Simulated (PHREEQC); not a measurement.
Part of a PHREEQC output (ion-association model, phreeqc.dat) (species under 1e-09 mol/kgw left out):

```
Initial solution 1.

-----------------------------Solution composition------------------------------

	Elements           Molality       Moles

	Cl                1.118e-02   1.118e-02
	Cu(2)             4.840e-03   4.840e-03
	Na                4.000e-03   4.000e-03
	S(6)              2.000e-03   2.000e-03

----------------------------Description of solution----------------------------

                                       pH  =   2.940      Charge balance
                                       pe  =   4.000
    Specific Conductance (µS/cm,  55°C)  = 3360
                        Density (g/cm³)  =   0.98654
                               Volume (L)  =   1.01465
                        Activity of water  =   1.000
                 Ionic strength (mol/kgw)  =   1.925e-02
                       Mass of water (kg)  =   1.000e+00
                 Total alkalinity (eq/kg)  =  -1.500e-03
                       Temperature (°C)  =  55.00
                  Electrical balance (eq)  =   6.649e-15
 Percent error, 100*(Cat-|An|)/(Cat+|An|)  =   0.00
                               Iterations  =  10
                                  Total H  = 1.110139e+02
                                  Total O  = 5.551422e+01

----------------------------Distribution of species----------------------------

                                               Log       Log       Log    mole V
   Species          Molality    Activity  Molality  Activity     Gamma  cm³/mol

   H+              1.298e-03   1.149e-03    -2.887    -2.940    -0.053      0.00
   H2O             5.551e+01   9.996e-01     1.744    -0.000     0.000     18.28
Cl            1.118e-02
   Cl-             1.091e-02   9.418e-03    -1.962    -2.026    -0.064     18.29
   CuCl+           2.676e-04   2.313e-04    -3.573    -3.636    -0.063     -4.65
   CuCl2           1.564e-06   1.571e-06    -5.806    -5.804     0.002     55.31
Cu(2)         4.840e-03
   Cu+2            4.123e-03   2.402e-03    -2.385    -2.619    -0.235    -26.88
   CuSO4           4.476e-04   4.496e-04    -3.349    -3.347     0.002     15.70
   CuCl+           2.676e-04   2.313e-04    -3.573    -3.636    -0.063     -4.65
   CuCl2           1.564e-06   1.571e-06    -5.806    -5.804     0.002     55.31
   CuOH+           2.418e-08   2.090e-08    -7.617    -7.680    -0.063     (0)
   Cu2(OH)2+2      5.098e-09   2.862e-09    -8.293    -8.543    -0.251     (0)
Na            4.000e-03
   Na+             3.982e-03   3.457e-03    -2.400    -2.461    -0.061     -0.25
   NaSO4-          1.795e-05   1.564e-05    -4.746    -4.806    -0.060     12.91
S(6)          2.000e-03
   SO4-2           1.332e-03   7.593e-04    -2.875    -3.120    -0.244     16.60
   CuSO4           4.476e-04   4.496e-04    -3.349    -3.347     0.002     15.70
   HSO4-           2.022e-04   1.750e-04    -3.694    -3.757    -0.063     41.47
   NaSO4-          1.795e-05   1.564e-05    -4.746    -4.806    -0.060     12.91

------------------------------Saturation indices-------------------------------

  Phase               SI** log IAP   log K(328 K,   1 atm)

  H2(g)           -14.01    -17.15   -3.14  H2
  H2O(g)           -0.81     -0.00    0.81  H2O
  Halite           -6.08     -4.49    1.59  NaCl
  O2(g)           -46.24    -49.29   -3.05  O2

**For a gas, SI = log10(fugacity). Fugacity = pressure * phi / 1 atm.
  For ideal gases, phi = 1.
```

**Question.** What share of the Cu does its main species hold, and what mean charge does dissolved Cu carry?

**Answer.** Cu+2 holds 85 % of the Cu; over all its species the charge per Cu is 1.76.

This is a speciation only: nothing precipitates in the calculation. Constants without temperature data keep their 25 °C values here. Rows of some solids may be left out of the saturation table. The pe isn't typed and stays at its default of 4, so the indices of metals, sulfur and redox gases mean little. Solids whose constants lack an enthalpy keep their 25 °C log K in the table.
